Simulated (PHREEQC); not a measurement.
Part of a PHREEQC output (ion-association model, phreeqc.dat) (species under 1e-09 mol/kgw left out):

```
Initial solution 1.

-----------------------------Solution composition------------------------------

	Elements           Molality       Moles

	Cl                5.100e-02   5.100e-02
	K                 7.800e-04   7.800e-04
	N(-3)             5.100e-02   5.100e-02

----------------------------Description of solution----------------------------

                                       pH  =   7.537      Charge balance
                                       pe  =   4.000
    Specific Conductance (µS/cm,  25°C)  = 6677
                        Density (g/cm³)  =   0.99794
                               Volume (L)  =   1.00483
                        Activity of water  =   0.998
                 Ionic strength (mol/kgw)  =   5.100e-02
                       Mass of water (kg)  =   1.000e+00
                 Total alkalinity (eq/kg)  =   7.800e-04
                       Temperature (°C)  =  25.00
                  Electrical balance (eq)  =  -6.706e-15
 Percent error, 100*(Cat-|An|)/(Cat+|An|)  =  -0.00
                               Iterations  =   5
                                  Total H  = 1.112157e+02
                                  Total O  = 5.550622e+01

----------------------------Distribution of species----------------------------

                                               Log       Log       Log    mole V
   Species          Molality    Activity  Molality  Activity     Gamma  cm³/mol

   OH-             4.299e-07   3.483e-07    -6.367    -6.458    -0.091     -3.87
   H+              3.401e-08   2.901e-08    -7.468    -7.537    -0.069      0.00
   H2O             5.551e+01   9.983e-01     1.744    -0.001     0.000     18.07
Cl            5.100e-02
   Cl-             5.100e-02   4.147e-02    -1.292    -1.382    -0.090     18.26
K             7.800e-04
   K+              7.800e-04   6.330e-04    -3.108    -3.199    -0.091      9.17
N(-3)         5.100e-02
   NH4+            5.022e-02   4.015e-02    -1.299    -1.396    -0.097     18.11
   NH3             7.796e-04   7.888e-04    -3.108    -3.103     0.005     24.42

------------------------------Saturation indices-------------------------------

  Phase               SI** log IAP   log K(298 K,   1 atm)

  H2(g)           -23.12    -26.22   -3.10  H2
  H2O(g)           -1.50     -0.00    1.50  H2O
  NH3(g)           -4.90     -3.10    1.80  NH3
  O2(g)           -37.04    -39.93   -2.89  O2
  Sylvite          -5.48     -4.58    0.90  KCl

**For a gas, SI = log10(fugacity). Fugacity = pressure * phi / 1 atm.
  For ideal gases, phi = 1.
```

Task: What share of the N does its main species hold, and what mean charge does dissolved N carry?

Result: NH4+ holds 98 % of the N; over all its species the charge per N is 0.98.

This is a speciation only: nothing precipitates in the calculation. Rows of some solids may be left out of the saturation table. The pe isn't typed and stays at its default of 4, so the indices of metals, sulfur and redox gases mean little.
